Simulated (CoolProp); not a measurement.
A single-stage vapour-compression cycle with R1234ze(E): evaporating at 286.15 K (dew point), condensing at 336.15 K (bubble point), superheat 8 K, subcooling 2 K, compressor efficiency 0.75, no pressure losses. Each further row changes one setting.

Computed with CoolProp (reference Helmholtz-energy equation of state, Thol 2016).

```
case                              cooling COP  pressure ratio  discharge temperature (K)  refrigerating effect (kJ/kg)  volumetric capacity (kJ/m³)
--------------------------------  -----------  --------------  -------------------------  ----------------------------  ---------------------------
as stated                                3.16            4.02                      348.6                           114                         1990
evaporating temperature 291.15 K         3.68            3.42                      347.9                           118                            …
condensing temperature 331.15 K          3.68            3.57                          …                           122                         2120
subcooling 7 K                           3.37            4.02                      348.6                           122                         2130
superheat 18 K                           3.24            4.02                      358.4                             …                         2060
compressor efficiency 0.65               2.74            4.02                      353.4                           114                         1990
```

Q: Some entries are withheld; supply them.

A: 
- evaporating temperature 291.15 K, volumetric capacity (kJ/m³): 2400
- condensing temperature 331.15 K, discharge temperature (K): 343.4
- superheat 18 K, refrigerating effect (kJ/kg): 123
